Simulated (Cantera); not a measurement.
A closed system holds: 1 mol Ti(NMe2)4, 4.9 mol H2, at 8.25 Torr.

Method: chemical equilibrium by Gibbs-energy minimisation in Cantera with the NASA 1993 tables (ideal gas, pure condensed phases). Candidate condensed phases: C, C6H6, C7H8, C8H18, Ti, TiC, TiN; 93 gas species. The feed counts by its element totals alone. TiN: taken at fixed stoichiometry. Rates play no part. All values below are at 827 °C.

Base state: H2 0.918, N2 0.0815, CH4 0.000333 (mole fractions); condensed: C(graphite) + TiN(s).

Task: What changes in the equilibrium state with this change: Ti(NMe2)4 replaced by Ti?

Result: 
| species | before | after |
|---|---|---|
| H2 | 0.918 | 1.00 |
| N2 | 0.0815 | 0 |
| CH4 | 0.000333 | 0 |
| C(graphite), mol | 7.99 | 0 |
| TiN(s), mol | 1.00 | 0 |
| Ti(α), mol | 0 | 1.00 |
